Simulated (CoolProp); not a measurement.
A single-stage vapour-compression cycle with the fluid: evaporating at 213.15 K (dew point), condensing at 277.15 K (bubble point), superheat 0 K, subcooling 8 K, compressor efficiency 0.85, no pressure losses. The same conditions are run with several fluids, on thermodynamics alone (safety and materials aside).

Computed with CoolProp (reference Helmholtz-energy equation of state of each fluid (R1234yf: Lemmon 2022; R410A: Lemmon 2003; R125: Lemmon 2005; R115: Lemmon 2016; ethane: Bücker 2006; hydrogen chloride: Thol 2018)). Blends and air are pseudo-pure fits.

| fluid | cooling COP | pressure ratio | discharge temperature (K) | refrigerating effect (kJ/kg) | volumetric capacity (kJ/m³) |
|---|---|---|---|---|---|
| R1234yf | 2.23 | 17.2 | (withheld) | 128 | 176 |
| R410A | (withheld) | 14.2 | 338.7 | 201 | 544 |
| R125 | 2.14 | 14.0 | 293.8 | 106 | 399 |
| R115 | 2.11 | 13.9 | 280.6 | 79.5 | 254 |
| ethane | 2.02 | 6.93 | 321.3 | 285 | (withheld) |
| hydrogen chloride | 2.05 | 8.22 | 413.2 | 314 | 2420 |

**Question.** Complete the blanks.

**Answer.** 
- R1234yf, discharge temperature (K): 292.2
- R410A, cooling COP: 2.24
- ethane, volumetric capacity (kJ/m³): 2010
